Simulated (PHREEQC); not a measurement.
PHREEQC input (ion-association model, wateq4f.dat):

```
SOLUTION 1
  temp 25
  units mol/kgw
  pH 7 charge
  C(4) 0.0016
  Na 0.231658
  B 0.000116
  Cl 0.23
END
```

Output (species under 1e-12 mol/kgw left out):

```
Initial solution 1.

-----------------------------Solution composition------------------------------

	Elements           Molality       Moles

	B                 1.160e-04   1.160e-04
	C(4)              1.600e-03   1.600e-03
	Cl                2.300e-01   2.300e-01
	Na                2.317e-01   2.317e-01

----------------------------Description of solution----------------------------

                                       pH  =   8.176      Charge balance
                                       pe  =   4.000
                        Activity of water  =   0.992
                 Ionic strength (mol/kgw)  =   2.316e-01
                       Mass of water (kg)  =   1.000e+00
                 Total alkalinity (eq/kg)  =   1.658e-03
                       Total CO2 (mol/kg)  =   1.600e-03
                       Temperature (°C)  =  25.00
                  Electrical balance (eq)  =   2.528e-11
 Percent error, 100*(Cat-|An|)/(Cat+|An|)  =   0.00
                               Iterations  =   5
                                  Total H  = 1.110143e+02
                                  Total O  = 5.551135e+01

----------------------------Distribution of species----------------------------

                                               Log       Log       Log    mole V
   Species          Molality    Activity  Molality  Activity     Gamma  cm³/mol

   OH-             2.142e-06   1.489e-06    -5.669    -5.827    -0.158     (0)
   H+              8.424e-09   6.671e-09    -8.074    -8.176    -0.101      0.00
   H2O             5.551e+01   9.921e-01     1.744    -0.003     0.000     18.07
B             1.160e-04
   H3BO3           1.021e-04   1.077e-04    -3.991    -3.968     0.023     (0)
   H2BO3-          1.392e-05   9.287e-06    -4.856    -5.032    -0.176     (0)
C(4)          1.600e-03
   HCO3-           1.432e-03   1.056e-03    -2.844    -2.977    -0.132     (0)
   NaHCO3          9.593e-05   1.012e-04    -4.018    -3.995     0.023     (0)
   NaCO3-          3.195e-05   2.355e-05    -4.496    -4.628    -0.132     (0)
   CO3-2           2.512e-05   7.421e-06    -4.600    -5.130    -0.530     (0)
   CO2             1.513e-05   1.596e-05    -4.820    -4.797     0.023     (0)
Cl            2.300e-01
   Cl-             2.300e-01   1.611e-01    -0.638    -0.793    -0.155     (0)
Na            2.317e-01
   Na+             2.315e-01   1.705e-01    -0.635    -0.768    -0.133     (0)
   NaHCO3          9.593e-05   1.012e-04    -4.018    -3.995     0.023     (0)
   NaCO3-          3.195e-05   2.355e-05    -4.496    -4.628    -0.132     (0)

------------------------------Saturation indices-------------------------------

  Phase               SI** log IAP   log K(298 K,   1 atm)

  CO2(g)           -3.33     -4.80   -1.47  CO2
  H2(g)           -24.35    -27.50   -3.15  H2
  H2O(g)           -1.51     -0.00    1.51  H2O
  Halite           -3.14     -1.56    1.58  NaCl
  Nahcolite        -3.20     -3.74   -0.55  NaHCO3
  Natron           -5.39     -6.70   -1.31  Na2CO3:10H2O
  O2(g)           -34.49    -37.38   -2.89  O2
  Thermonatrite    -6.79     -6.67    0.12  Na2CO3:H2O
  Trona            -9.62    -10.42   -0.80  NaHCO3:Na2CO3:2H2O

**For a gas, SI = log10(fugacity). Fugacity = pressure * phi / 1 atm.
  For ideal gases, phi = 1.
```

This is a speciation only: nothing precipitates in the calculation. Rows of some solids may be left out of the saturation table. The pe isn't typed and stays at its default of 4, so the indices of metals, sulfur and redox gases mean little.
